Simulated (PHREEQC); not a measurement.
Part of a PHREEQC output (ion-association model, phreeqc.dat) (species under 1e-09 mol/kgw left out):

```
Initial solution 1.

-----------------------------Solution composition------------------------------

	Elements           Molality       Moles

	B                 1.280e-04   1.280e-04
	Cl                1.000e-05   1.000e-05
	Cu(2)             6.400e-05   6.400e-05
	F                 5.120e-04   5.120e-04
	Na                1.000e-05   1.000e-05
	S(6)              6.300e-07   6.300e-07

----------------------------Description of solution----------------------------

                                       pH  =   3.612      Charge balance
                                       pe  =   4.000
    Specific Conductance (µS/cm,  25°C)  = 114
                        Density (g/cm³)  =   0.99706
                               Volume (L)  =   1.00297
                        Activity of water  =   1.000
                 Ionic strength (mol/kgw)  =   4.520e-04
                       Mass of water (kg)  =   1.000e+00
                 Total alkalinity (eq/kg)  =  -3.853e-04
                       Temperature (°C)  =  25.00
                  Electrical balance (eq)  =   1.407e-16
 Percent error, 100*(Cat-|An|)/(Cat+|An|)  =   0.00
                               Iterations  =   9
                                  Total H  = 1.110132e+02
                                  Total O  = 5.550660e+01

----------------------------Distribution of species----------------------------

                                               Log       Log       Log    mole V
   Species          Molality    Activity  Molality  Activity     Gamma  cm³/mol

   H+              2.502e-04   2.444e-04    -3.602    -3.612    -0.010      0.00
   H2O             5.551e+01   1.000e+00     1.744    -0.000     0.000     18.07
B             1.280e-04
   H3BO3           1.278e-04   1.278e-04    -3.894    -3.894     0.000     39.23
   BF2(OH)2-       1.840e-07   1.796e-07    -6.735    -6.746    -0.011     (0)
   BF(OH)3-        1.914e-08   1.868e-08    -7.718    -7.729    -0.011     (0)
   BF3OH-          1.811e-08   1.767e-08    -7.742    -7.753    -0.011     (0)
   BF4-            6.619e-09   6.460e-09    -8.179    -8.190    -0.011     (0)
Cl            1.000e-05
   Cl-             9.998e-06   9.758e-06    -5.000    -5.011    -0.011     18.06
   CuCl+           1.555e-09   1.518e-09    -8.808    -8.819    -0.011      0.62
Cu(2)         6.400e-05
   Cu+2            6.359e-05   5.778e-05    -4.197    -4.238    -0.042    -26.64
   CuF+            3.955e-07   3.860e-07    -6.403    -6.413    -0.011     (0)
   CuSO4           6.533e-09   6.534e-09    -8.185    -8.185     0.000     13.09
   CuOH+           2.422e-09   2.364e-09    -8.616    -8.626    -0.011     (0)
   CuCl+           1.555e-09   1.518e-09    -8.808    -8.819    -0.011      0.62
F             5.120e-04
   F-              3.762e-04   3.671e-04    -3.425    -3.435    -0.011     -1.33
   HF              1.346e-04   1.346e-04    -3.871    -3.871     0.000     12.50
   CuF+            3.955e-07   3.860e-07    -6.403    -6.413    -0.011     (0)
   HF2-            1.942e-07   1.896e-07    -6.712    -6.722    -0.011     22.05
   BF2(OH)2-       1.840e-07   1.796e-07    -6.735    -6.746    -0.011     (0)
   BF(OH)3-        1.914e-08   1.868e-08    -7.718    -7.729    -0.011     (0)
   BF3OH-          1.811e-08   1.767e-08    -7.742    -7.753    -0.011     (0)
   BF4-            6.619e-09   6.460e-09    -8.179    -8.190    -0.011     (0)
   NaF             2.061e-09   2.062e-09    -8.686    -8.686     0.000      7.26
Na            1.000e-05
   Na+             9.998e-06   9.759e-06    -5.000    -5.011    -0.011     -1.49
   NaF             2.061e-09   2.062e-09    -8.686    -8.686     0.000      7.26
S(6)          6.300e-07
   SO4-2           6.100e-07   5.538e-07    -6.215    -6.257    -0.042     14.47
   HSO4-           1.349e-08   1.316e-08    -7.870    -7.881    -0.011     40.27
   CuSO4           6.533e-09   6.534e-09    -8.185    -8.185     0.000     13.09

------------------------------Saturation indices-------------------------------

  Phase               SI** log IAP   log K(298 K,   1 atm)

  H2(g)           -15.27    -18.37   -3.10  H2
  H2O(g)           -1.50     -0.00    1.50  H2O
  Halite          -11.59    -10.02    1.57  NaCl
  O2(g)           -52.74    -55.63   -2.89  O2

**For a gas, SI = log10(fugacity). Fugacity = pressure * phi / 1 atm.
  For ideal gases, phi = 1.
```

What share of the S does its main species hold, and what mean charge does dissolved S carry?

SO4-2 holds 97 % of the S; over all its species the charge per S is -1.96.

Precipitation was switched off in this run. Species that the database lacks are ignored. Real BF4- forms and hydrolyses slowly; the run takes it at equilibrium. Rows of some solids may be left out of the saturation table. The pe isn't typed and stays at its default of 4, so the indices of metals, sulfur and redox gases mean little.
